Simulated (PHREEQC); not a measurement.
Predominance of Mn at 25 °C: total Mn 0.0001 mol/kgw, Br 0.088, in an inert sodium salt; pH is set by adding NaOH or an inert acid, and the ionic strength runs from 0.27 to 0.43 mol/kgw over the map. No CO2 enters from the air. The second axis is pe, inside the stability field of water, with full redox equilibrium. The run lets Pyrochroite, Pyrolusite, Manganite, Hausmannite, Bixbyite precipitate or redissolve, and no other solid.  Each point names the form that holds most of the Mn.

Computed with PHREEQC (ion-association model, wateq4f.dat).

**Question.** Which form predominates at each of these points? (1) pH 3, pe 5 (Eh 0.30 V); (2) pH 13, pe -1 (Eh -0.06 V); (3) pH 10, pe 8 (Eh 0.47 V); (4) pH 12, pe -2.5 (Eh -0.15 V); (5) pH 13, pe -8.5 (Eh -0.50 V); (6) pH 12, pe -8.5 (Eh -0.50 V); (7) pH 1, pe 15.5 (Eh 0.92 V).

**Answer.** (1) Mn+2; (2) Hausmannite (solid); (3) Pyrolusite (solid); (4) Hausmannite (solid); (5) Pyrochroite (solid); (6) Pyrochroite (solid); (7) Mn+2.

Phases and species missing from the database can't appear, and slow reactions may keep a real system off this map.  Bromine and chlorine redox is not in the database.
